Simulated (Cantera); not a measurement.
Predominance diagram of Fe at 1775 K against the partial pressures of O2 and H2O (log10, bar). Source: NASA polynomial tables (part measured, part estimated), evaluated in Cantera. Candidates: Fe(δ), FeO(l), Fe2O3(s), Fe3O4(s). Only these pure phases compete in this equilibrium. FeO: taken at fixed stoichiometry.

Q: Which phase is stable at these pairs, and which metal-bearing vapour leads over it? (-4, -9); (-15, -8); (-11, -9); (-3, -2); (-7, -11); (-9, 0); (-9, -4)

A: 
```json
[
 {"log p(O2)": "-4", "log p(H2O)": "-9", "phase": "Fe3O4(s)", "chief vapour": "FeO", "log p (bar)": "-7.1"},
 {"log p(O2)": "-15", "log p(H2O)": "-8", "phase": "Fe(δ)", "chief vapour": "Fe", "log p (bar)": "-4.7"},
 {"log p(O2)": "-11", "log p(H2O)": "-9", "phase": "Fe(δ)", "chief vapour": "Fe", "log p (bar)": "-4.7"},
 {"log p(O2)": "-3", "log p(H2O)": "-2", "phase": "Fe3O4(s)", "chief vapour": "Fe(OH)2", "log p (bar)": "-6.2"},
 {"log p(O2)": "-7", "log p(H2O)": "-11", "phase": "FeO(l)", "chief vapour": "Fe", "log p (bar)": "-5.9"},
 {"log p(O2)": "-9", "log p(H2O)": "0", "phase": "FeO(l)", "chief vapour": "Fe(OH)2", "log p (bar)": "-3.9"},
 {"log p(O2)": "-9", "log p(H2O)": "-4", "phase": "FeO(l)", "chief vapour": "Fe", "log p (bar)": "-4.9"}
]
```
